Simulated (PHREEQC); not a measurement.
PHREEQC input (ion-association model, phreeqc.dat):

```
SOLUTION 1
  temp 20
  units mol/kgw
  pH 7 charge
  S(6) 0.344
  Zn 0.27
END
```

Output (species under 1e-08 mol/kgw left out):

```
Initial solution 1.

-----------------------------Solution composition------------------------------

	Elements           Molality       Moles

	S(6)              3.440e-01   3.440e-01
	Zn                2.700e-01   2.700e-01

----------------------------Description of solution----------------------------

                                       pH  =   1.331      Charge balance
                                       pe  =   4.000
    Specific Conductance (µS/cm,  20°C)  = 27865
                        Density (g/cm³)  =   1.04573
                               Volume (L)  =   1.00489
                        Activity of water  =   0.992
                 Ionic strength (mol/kgw)  =   6.033e-01
                       Mass of water (kg)  =   1.000e+00
                 Total alkalinity (eq/kg)  =  -1.480e-01
                       Temperature (°C)  =  20.00
                  Electrical balance (eq)  =  -5.052e-10
 Percent error, 100*(Cat-|An|)/(Cat+|An|)  =  -0.00
                               Iterations  =  10
                                  Total H  = 1.111604e+02
                                  Total O  = 5.688222e+01

----------------------------Distribution of species----------------------------

                                               Log       Log       Log    mole V
   Species          Molality    Activity  Molality  Activity     Gamma  cm³/mol

   H+              6.139e-02   4.664e-02    -1.212    -1.331    -0.119      0.00
   H2O             5.551e+01   9.915e-01     1.744    -0.004     0.000     18.05
S(6)          3.440e-01
   ZnSO4           8.729e-02   1.003e-01    -1.059    -0.999     0.060     22.58
   HSO4-           8.661e-02   6.427e-02    -1.062    -1.192    -0.130     40.54
   SO4-2           8.192e-02   1.577e-02    -1.087    -1.802    -0.716     16.48
   Zn(SO4)2-2      4.409e-02   1.337e-02    -1.356    -1.874    -0.518     -9.78
Zn            2.700e-01
   Zn+2            1.386e-01   2.821e-02    -0.858    -1.550    -0.691    -23.87
   ZnSO4           8.729e-02   1.003e-01    -1.059    -0.999     0.060     22.58
   Zn(SO4)2-2      4.409e-02   1.337e-02    -1.356    -1.874    -0.518     -9.78

------------------------------Saturation indices-------------------------------

  Phase               SI** log IAP   log K(293 K,   1 atm)

  H2(g)           -10.70    -13.79   -3.09  H2
  H2O(g)           -1.64     -0.00    1.63  H2O
  O2(g)           -63.59    -66.45   -2.85  O2
  Zn(OH)2(e)      -10.39      1.11   11.50  Zn(OH)2

**For a gas, SI = log10(fugacity). Fugacity = pressure * phi / 1 atm.
  For ideal gases, phi = 1.
```

Precipitation was switched off in this run. Species that the database lacks are ignored. Rows of some solids may be left out of the saturation table. The pe isn't typed and stays at its default of 4, so the indices of metals, sulfur and redox gases mean little. The printed conductance leaves out ions that have no diffusion coefficient in the database.
